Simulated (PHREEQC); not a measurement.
Dissolve 0.0014 mol PbCl2, 0.0015 mol NaCl and 0.027 mol Zn(NO3)2 per kg of water at 25 °C. Closed to the air; pH follows from the charge balance.

Equilibrium calculation in PHREEQC: ion-association model, phreeqc.dat.

Give the saturation index SI = log(IAP/K) of Zn(OH)2(e) (Zn(OH)2), Pb(OH)2 (Pb(OH)2), before anything precipitates. Which could form?

Zn(OH)2(e) -2.82; Pb(OH)2 -0.89. All of them are undersaturated. (pH 5.33.)

A positive SI says that a solid can form, not how fast.
